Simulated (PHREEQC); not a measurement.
PHREEQC input (ion-association model, wateq4f.dat):

```
SOLUTION 1
  temp 25
  units mol/kgw
  pH 7 charge
  S(-2) 0.00069
  Cl 0.002564
  Na 0.0025
  Fe(2) 3.2e-05
END
```

Output (species under 1e-10 mol/kgw left out):

```
Initial solution 1.

-----------------------------Solution composition------------------------------

	Elements           Molality       Moles

	Cl                2.564e-03   2.564e-03
	Fe(2)             3.200e-05   3.200e-05
	Na                2.500e-03   2.500e-03
	S(-2)             6.900e-04   6.900e-04

----------------------------Description of solution----------------------------

                                       pH  =   4.994      Charge balance
                                       pe  =   4.000
                        Activity of water  =   1.000
                 Ionic strength (mol/kgw)  =   2.603e-03
                       Mass of water (kg)  =   1.000e+00
                 Total alkalinity (eq/kg)  =   9.063e-20
                       Temperature (°C)  =  25.00
                  Electrical balance (eq)  =  -1.586e-18
 Percent error, 100*(Cat-|An|)/(Cat+|An|)  =  -0.00
                               Iterations  =   8
                                  Total H  = 1.110138e+02
                                  Total O  = 5.550622e+01

----------------------------Distribution of species----------------------------

                                               Log       Log       Log    mole V
   Species          Molality    Activity  Molality  Activity     Gamma  cm³/mol

   H+              1.069e-05   1.015e-05    -4.971    -4.994    -0.023      0.00
   OH-             1.044e-09   9.865e-10    -8.981    -9.006    -0.025     (0)
   H2O             5.551e+01   9.999e-01     1.744    -0.000     0.000     18.07
Cl            2.564e-03
   Cl-             2.564e-03   2.423e-03    -2.591    -2.616    -0.025     (0)
   FeCl+           8.707e-08   8.238e-08    -7.060    -7.084    -0.024     (0)
Fe(2)         3.200e-05
   Fe+2            3.062e-05   2.463e-05    -4.514    -4.609    -0.095     (0)
   Fe(HS)2         1.288e-06   1.289e-06    -5.890    -5.890     0.000     (0)
   FeCl+           8.707e-08   8.238e-08    -7.060    -7.084    -0.024     (0)
   Fe(HS)3-        1.137e-09   1.075e-09    -8.944    -8.969    -0.024     (0)
   FeOH+           8.112e-10   7.676e-10    -9.091    -9.115    -0.024     (0)
Na            2.500e-03
   Na+             2.500e-03   2.365e-03    -2.602    -2.626    -0.024     (0)
S(-2)         6.900e-04
   H2S             6.793e-04   6.797e-04    -3.168    -3.168     0.000     (0)
   HS-             8.108e-06   7.662e-06    -5.091    -5.116    -0.025     (0)
   Fe(HS)2         1.288e-06   1.289e-06    -5.890    -5.890     0.000     (0)
   Fe(HS)3-        1.137e-09   1.075e-09    -8.944    -8.969    -0.024     (0)

------------------------------Saturation indices-------------------------------

  Phase               SI** log IAP   log K(298 K,   1 atm)

  FeS(ppt)         -0.82     -4.73   -3.92  FeS
  H2(g)           -17.99    -21.14   -3.15  H2
  H2O(g)           -1.51     -0.00    1.51  H2O
  H2S(g)           -2.17     -3.17   -1.00  H2S
  Halite           -6.82     -5.24    1.58  NaCl
  Mackinawite      -0.08     -4.73   -4.65  FeS
  O2(g)           -47.21    -50.11   -2.89  O2
  Pyrite           21.63      3.15  -18.48  FeS2
  Sulfur            9.99     -5.04  -15.03  S

**For a gas, SI = log10(fugacity). Fugacity = pressure * phi / 1 atm.
  For ideal gases, phi = 1.
```

Precipitation was switched off in this run. The polysulfide entries of wateq4f.dat were taken out for this run. Rows of some solids may be left out of the saturation table. The pe isn't typed and stays at its default of 4, so the indices of metals, sulfur and redox gases mean little.
